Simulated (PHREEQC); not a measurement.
Consider water at 20 °C with 4.7 mmol/kgw NaHS, 44 mmol/kgw NaHCO3 and 0.21 mmol/kgw NaAsO2. Closed to the air; pH follows from the charge balance.

Model: ion-association model, wateq4f.dat, run in PHREEQC.

This is a speciation only: nothing precipitates in the calculation.

Problem. Predict the pH, ionic strength.

Solution. pH 8.36; ionic strength 0.0486 mol/kgw.

Problem. In which forms is S present?

Solution. HS- 88 %, AsS(OH)(HS)- 8.9 %, H2S 3.2 % of the S.

Species that the database lacks are ignored. The polysulfide entries of wateq4f.dat were taken out for this run.
